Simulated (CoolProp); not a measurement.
A single-stage vapour-compression cycle with the fluid: evaporating at 282.15 K (dew point), condensing at 322.15 K (bubble point), superheat 8 K, subcooling 5 K, compressor efficiency 0.7, no pressure losses. The same conditions are run with several fluids, on thermodynamics alone (safety and materials aside).

Model: reference Helmholtz-energy equation of state of each fluid (R21: Platzer 1990; isopentane: Lemmon 2006; R365MFC: Lemmon 2016; R134a: Tillner-Roth 1994; cyclopropane: Polt 1992; R152A: Outcalt 1996), in CoolProp. The equations of Platzer and Polt are older, rougher fits.

| fluid | cooling COP | pressure ratio | discharge temperature (K) | refrigerating effect (kJ/kg) | volumetric capacity (kJ/m³) |
|---|---|---|---|---|---|
| R21 | 4.44 | (withheld) | 369.5 | 207 | 931 |
| isopentane | 4.38 | 3.97 | 332.1 | 290 | 447 |
| R365MFC | 4.35 | 4.84 | 329.7 | 162 | 287 |
| R134a | 4.12 | 3.21 | 343.2 | 149 | 2790 |
| cyclopropane | 4.28 | 2.87 | 356.5 | 357 | (withheld) |
| R152A | 4.24 | 3.18 | 353.7 | 243 | (withheld) |

Question: Some entries are withheld; supply them.

Answer: 
- R21, pressure ratio: 3.78
- cyclopropane, volumetric capacity (kJ/m³): 3120
- R152A, volumetric capacity (kJ/m³): 2640
